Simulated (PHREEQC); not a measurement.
A made-up water analysis in mmol/kgw, 25 °C, pH 6.8, pe 0.6: Na 2.36; K 2.88; Ca 1.98; Mg 0.9; Cl 3.04; S(6) 1.18; Alkalinity (meq/kgw) 5.46; Ba 0.00484; Sr 0.0438; F 0.0458.

Valence states are taken as typed.

Computed with PHREEQC (ion-association model, wateq4f.dat).

No solid was allowed to form.

Task: Order these Ba species by the share of Ba that they hold, largest first: Ba+2, BaSO4, BaHCO3+.

Result: Ba+2 (82 %), BaSO4 (15 %), BaHCO3+ (2.6 %)

The pH is 6.80 and the ionic strength 0.0140 mol/kgw. Saturation is exceeded, for instance for Barite; the values hold only as long as no solid forms.
